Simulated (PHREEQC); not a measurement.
Part of a PHREEQC output (ion-association model, wateq4f.dat) (species under 1e-09 mol/kgw left out):

```
Initial solution 1.

-----------------------------Solution composition------------------------------

	Elements           Molality       Moles

	K                 9.000e-05   9.000e-05
	N(-3)             3.600e-03   3.600e-03
	P                 3.000e-05   3.000e-05
	Si                2.500e-06   2.500e-06

----------------------------Description of solution----------------------------

                                       pH  =  10.572      Charge balance
                                       pe  =   4.000
                        Activity of water  =   1.000
                 Ionic strength (mol/kgw)  =   3.526e-04
                       Mass of water (kg)  =   1.000e+00
                 Total alkalinity (eq/kg)  =   3.660e-03
                       Temperature (°C)  =  20.00
                  Electrical balance (eq)  =  -2.696e-16
 Percent error, 100*(Cat-|An|)/(Cat+|An|)  =  -0.00
                               Iterations  =   8
                                  Total H  = 1.110238e+02
                                  Total O  = 5.550661e+01

----------------------------Distribution of species----------------------------

                                               Log       Log       Log    mole V
   Species          Molality    Activity  Molality  Activity     Gamma  cm³/mol

   OH-             2.590e-04   2.536e-04    -3.587    -3.596    -0.009     (0)
   H2O             5.551e+01   9.999e-01     1.744    -0.000     0.000     18.05
K             9.000e-05
   K+              9.000e-05   8.809e-05    -4.046    -4.055    -0.009     (0)
   KHPO4-          4.752e-09   4.652e-09    -8.323    -8.332    -0.009     (0)
N(-3)         3.600e-03
   NH3             3.368e-03   3.368e-03    -2.473    -2.473     0.000     (0)
   NH4+            2.316e-04   2.267e-04    -3.635    -3.645    -0.009     (0)
P             3.000e-05
   HPO4-2          2.948e-05   2.709e-05    -4.530    -4.567    -0.037     (0)
   PO4-3           4.987e-07   4.120e-07    -6.302    -6.385    -0.083     (0)
   H2PO4-          1.228e-08   1.202e-08    -7.911    -7.920    -0.009     (0)
   KHPO4-          4.752e-09   4.652e-09    -8.323    -8.332    -0.009     (0)
Si            2.500e-06
   H3SiO4-         2.058e-06   2.015e-06    -5.687    -5.696    -0.009     (0)
   H4SiO4          4.378e-07   4.379e-07    -6.359    -6.359     0.000     (0)
   H2SiO4-2        3.983e-09   3.660e-09    -8.400    -8.437    -0.037     (0)

------------------------------Saturation indices-------------------------------

  Phase               SI** log IAP   log K(293 K,   1 atm)

  Chalcedony       -2.75     -6.36   -3.61  SiO2
  Cristobalite     -2.70     -6.36   -3.66  SiO2
  H2(g)           -29.14    -32.27   -3.13  H2
  H2O(g)           -1.64     -0.00    1.64  H2O
  NH3(g)           -4.34     -2.47    1.87  NH3
  O2(g)           -26.62    -29.48   -2.85  O2
  Quartz           -2.30     -6.36   -4.06  SiO2
  Silicagel        -3.29     -6.36   -3.07  SiO2
  SiO2(a)          -3.61     -6.36   -2.75  SiO2

**For a gas, SI = log10(fugacity). Fugacity = pressure * phi / 1 atm.
  For ideal gases, phi = 1.
```

Problem. What share of the Si does its main species hold, and what mean charge does dissolved Si carry?

Solution. H3SiO4- holds 82 % of the Si; over all its species the charge per Si is -0.83.

No solid was allowed to form. Species that the database lacks are ignored. H3PO4, which wateq4f.dat lacks, is added to it with the constant of phreeqc.dat. Rows of some solids may be left out of the saturation table. The pe isn't typed and stays at its default of 4, so the indices of metals, sulfur and redox gases mean little.
